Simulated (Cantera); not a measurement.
A closed system holds: 1 mol SiF4, 0.0076 mol C2H2, 76 mol H2.

These are equilibrium values from Cantera (NASA tables, ideal gas, pure condensed phases), not measurements of a reactor. Candidate condensed phases: C, C6H6, C7H8, C8H18, Si, SiC; 113 gas species. The tables' values for SiF2, SiF3 are old estimates. The numbers say what is thermodynamically allowed, not how fast it happens.

Stable condensed phases, one row left out:

```
T in K \ P in Pa
            100    320   1000   3200  10000  32000 100000
   2298       A      A      A      A      A      A      A
   2148       A      A      A      A      A      A      A
   1998       A      A      B      B      B      B      B
   1848       B      B      B      B      B      B      B
   1698       B      B      B      B      B      B      A
   1398       B      B      B      B      B      A      A
   1248       B      B      B      B      A      A      A
   1098       B      B      B      A      A      A      A
```

A: gas only; B: SiC.

### Question
Give the row for 1548 K.

### Answer
100: SiC; 320: SiC; 1000: SiC; 3200: SiC; 10000: SiC; 32000: SiC; 100000: gas only.
